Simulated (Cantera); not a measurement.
Charge: 1 mol Cu, 0.47 mol NH3, 47 mol CO, equilibrated at 1.00 bar.

These are equilibrium values from Cantera (NASA tables, ideal gas, pure condensed phases), not measurements of a reactor. Candidate condensed phases: C, C6H6, C7H8, C8H18, Cu, CuO, Cu(OH)2, Cu2O, H2O; 139 gas species. The numbers say what is thermodynamically allowed, not how fast it happens.

x: gas mole fraction; n: condensed amount in mol.

| T (°C) | x CO | x CO2 | x H2 | x N2 | x H2O | x Cu | x H | n C(graphite) | n Cu(s) | n Cu(l) |
|---|---|---|---|---|---|---|---|---|---|---|
| 752 | 0.772 | 0.205 | 0.0147 | 0.00592 | 0.00301 | 4.15e-11 | 5.29e-10 | 8.25 | 1.00 | 0 |
| 827 | 0.906 | 0.0725 | 0.0146 | 0.00526 | 0.00118 | 5.95e-10 | 3.12e-9 | 3.29 | 1.00 | 0 |
| 902 | 0.955 | 0.0247 | 0.0146 | 0.00503 | 0.000483 | 6.05e-9 | 1.48e-8 | 1.18 | 1.00 | 0 |
| 977 | 0.971 | [?] | 0.0146 | 0.00495 | [?] | [?] | [?] | [?] | 1.000 | 0 |
| 1052 | 0.977 | 0.00368 | 0.0147 | 0.00492 | 0.000103 | 2.81e-7 | 1.98e-7 | 0.181 | 1.000 | 0 |
| 1127 | 0.979 | 0.00164 | 0.0147 | 0.00491 | 5.35e-5 | 1.35e-6 | 5.89e-7 | 0.0810 | 0 | 1.000 |
| 1202 | 0.980 | 0.000797 | 0.0147 | 0.00490 | 2.97e-5 | 5.36e-6 | 1.57e-6 | 0.0392 | 0 | 1.000 |
| 1277 | 0.980 | [?] | 0.0147 | 0.00490 | [?] | [?] | [?] | [?] | 0 | 0.999 |
| 1352 | 0.980 | 0.000231 | 0.0147 | 0.00489 | 1.08e-5 | 5.71e-5 | 8.55e-6 | 0.0105 | 0 | 0.997 |
| 1427 | 0.980 | 0.000136 | 0.0147 | 0.00489 | 6.94e-6 | 0.000159 | 1.78e-5 | 0.00519 | 0 | 0.992 |
| 1502 | 0.980 | 8.34e-5 | 0.0147 | 0.00488 | 4.64e-6 | 0.000404 | 3.50e-5 | 0 | 0 | 0.981 |
| 1577 | 0.979 | 6.16e-5 | 0.0146 | 0.00487 | 3.70e-6 | 0.000950 | 6.51e-5 | 0 | 0 | 0.954 |

### Question
Fill in the missing entries.

### Answer

- 1277, x CO2: 0.000416
- 1277, x H2O: 1.74e-5
- 1277, x Cu: 1.86e-5
- 1277, x H: 3.82e-6
- 1277, n C(graphite): 0.0201
- 977, x CO2: 0.00908
- 977, x H2O: 0.000214
- 977, x Cu: 4.64e-8
- 977, x H: 5.85e-8
- 977, n C(graphite): 0.441
